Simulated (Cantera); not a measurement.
Cantera run:

```python
import numpy as np
import cantera as ct

gas_names = """
    O NbO2 H2O2 H2O
""".split()
cond_names = """
    Nb2O5(s) Nb2O5(L) NbO(s) NbO(L) NbO2(I) NbO2(II) NbO2(III) NbO2(L)
""".split()


def load(file, names, dense=False):
    # The tables refer to 1 bar. Condensed volumes are neglected.
    table = {s.name: s for s in ct.Species.list_from_file(file)}
    out = []
    for n in names:
        d = dict(table[n].input_data)
        d["thermo"] = dict(d["thermo"], **{"reference-pressure": 1e5})
        if dense:
            d["equation-of-state"] = {"model": "constant-volume", "density": "1e6 g/cm^3"}
        out.append(ct.Species.from_dict(d))
    return out


species = {s.name: s for s in load("nasa_gas.yaml", gas_names) + load("nasa_condensed.yaml", cond_names)}
# Each term lists the table entries of one substance; the one whose range holds T is used.
reactions = {
    'Nb2O5 = O(g) + 2 NbO2(g)':
        [(-1, ['Nb2O5(s)', 'Nb2O5(L)']), (1, ['O']), (2, ['NbO2'])],
    'NbO2(g) = NbO + O(g)':
        [(-1, ['NbO2']), (1, ['NbO(s)', 'NbO(L)']), (1, ['O'])],
    '2 NbO2 + H2O2(g) = H2O(g) + Nb2O5':
        [(-2, ['NbO2(I)', 'NbO2(II)', 'NbO2(III)', 'NbO2(L)']), (-1, ['H2O2']), (1, ['H2O']), (1, ['Nb2O5(s)', 'Nb2O5(L)'])],
    '3 NbO2 = NbO + Nb2O5':
        [(-3, ['NbO2(I)', 'NbO2(II)', 'NbO2(III)', 'NbO2(L)']), (1, ['NbO(s)', 'NbO(L)']), (1, ['Nb2O5(s)', 'Nb2O5(L)'])],
}


def pick(names, T):
    return next(species[n] for n in names if species[n].thermo.min_temp <= T <= species[n].thermo.max_temp)


results = []
for label, terms in reactions.items():
    print(label)
    print("     T/K   dH/kJ  dS/(J/K)   dG/kJ   log10 K")
    for T in [300, 500, 575, 650, 725, 800, 875, 950]:
        used = [(nu, pick(names, T)) for nu, names in terms]
        dH = sum(nu * s.thermo.h(T) for nu, s in used) / 1e6
        dS = sum(nu * s.thermo.s(T) for nu, s in used) / 1e3
        dG = dH - T * dS / 1e3
        logK = -dG * 1e6 / (ct.gas_constant * T * np.log(10))
        results.append((label, T, dH, dS, dG, logK, [s.name for _, s in used]))
        print(f"{T:8g} {dH:8.1f} {dS:8.1f} {dG:8.1f} {logK:8.2f}")
```

Output:

```
Nb2O5 = O(g) + 2 NbO2(g)
     T/K   dH/kJ  dS/(J/K)   dG/kJ   log10 K
     300   1748.7    569.4   1577.9  -274.73
     500   1743.1    555.3   1465.4  -153.09
     575   1740.6    550.6   1424.0  -129.35
     650   1737.9    546.3   1382.8  -111.12
     725   1735.1    542.2   1342.0   -96.69
     800   1732.2    538.3   1301.5   -84.98
     875   1729.1    534.7   1261.3   -75.29
     950   1726.0    531.2   1221.3   -67.15
NbO2(g) = NbO + O(g)
     T/K   dH/kJ  dS/(J/K)   dG/kJ   log10 K
     300     29.5    -65.7     49.3    -8.58
     500     33.1    -56.5     61.4    -6.41
     575     34.4    -54.2     65.5    -5.95
     650     35.6    -52.2     69.5    -5.59
     725     36.8    -50.5     73.4    -5.29
     800     38.0    -48.9     77.1    -5.03
     875     39.2    -47.5     80.7    -4.82
     950     40.4    -46.1     84.2    -4.63
2 NbO2 + H2O2(g) = H2O(g) + Nb2O5
     T/K   dH/kJ  dS/(J/K)   dG/kJ   log10 K
     300   -415.1    -17.3   -410.0    71.38
     500   -414.2    -14.7   -406.8    42.50
     575   -414.0    -14.4   -405.7    36.86
     650   -413.9    -14.3   -404.7    32.52
     725   -414.1    -14.5   -403.6    29.08
     800   -414.5    -15.1   -402.5    26.28
     875   -415.4    -16.1   -401.3    23.96
     950   -416.6    -17.4   -400.1    22.00
3 NbO2 = NbO + Nb2O5
     T/K   dH/kJ  dS/(J/K)   dG/kJ   log10 K
     300     65.7     19.9     59.7   -10.39
     500     65.0     18.4     55.8    -5.83
     575     64.7     17.8     54.5    -4.95
     650     64.2     17.1     53.2    -4.27
     725     63.5     16.0     51.9    -3.74
     800     62.4     14.5     50.8    -3.32
     875     60.7     12.5     49.8    -2.97
     950     58.5     10.1     48.9    -2.69
```

Cantera with NASA thermochemical tables; ideal gases at 1 bar, condensed phases pure. NbO: taken at fixed stoichiometry. Condensed species are held in their standard states even where they would react or evaporate.
